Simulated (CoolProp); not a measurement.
Saturation properties of CF3OCH3 (HFE-143m) (Tc = 377.9 K, pc = 3.645 MPa, ω = 0.289).

Computed with CoolProp (reference Helmholtz-energy equation of state, Akasaka 2012).

```json
[
 {"T (K)": "265.3", "p (MPa)": "0.1924", "enthalpy of vaporisation (kJ/kg)": "203.6", "liquid cp (kJ/(kg K))": "1.377"},
 {"T (K)": "273.1", "p (MPa)": "0.2562", "enthalpy of vaporisation (kJ/kg)": "198.0", "liquid cp (kJ/(kg K))": "1.396"},
 {"T (K)": "280.8", "p (MPa)": "0.3340", "enthalpy of vaporisation (kJ/kg)": "192.2", "liquid cp (kJ/(kg K))": "1.417"},
 {"T (K)": "288.5", "p (MPa)": "0.4286", "enthalpy of vaporisation (kJ/kg)": "186.1", "liquid cp (kJ/(kg K))": "1.440"},
 {"T (K)": "296.3", "p (MPa)": "0.5439", "enthalpy of vaporisation (kJ/kg)": "179.5", "liquid cp (kJ/(kg K))": "1.467"},
 {"T (K)": "304", "p (MPa)": "0.6791", "enthalpy of vaporisation (kJ/kg)": "172.6", "liquid cp (kJ/(kg K))": "1.498"},
 {"T (K)": "311.7", "p (MPa)": "0.8380", "enthalpy of vaporisation (kJ/kg)": "165.3", "liquid cp (kJ/(kg K))": "1.535"},
 {"T (K)": "319.4", "p (MPa)": "1.023", "enthalpy of vaporisation (kJ/kg)": "157.4", "liquid cp (kJ/(kg K))": "1.579"},
 {"T (K)": "327.2", "p (MPa)": "1.240", "enthalpy of vaporisation (kJ/kg)": "148.7", "liquid cp (kJ/(kg K))": "1.634"},
 {"T (K)": "334.9", "p (MPa)": "1.487", "enthalpy of vaporisation (kJ/kg)": "139.2", "liquid cp (kJ/(kg K))": "1.704"},
 {"T (K)": "342.6", "p (MPa)": "1.769", "enthalpy of vaporisation (kJ/kg)": "128.7", "liquid cp (kJ/(kg K))": "1.800"}
]
```

It boils at 249.6 K under 1 atm.
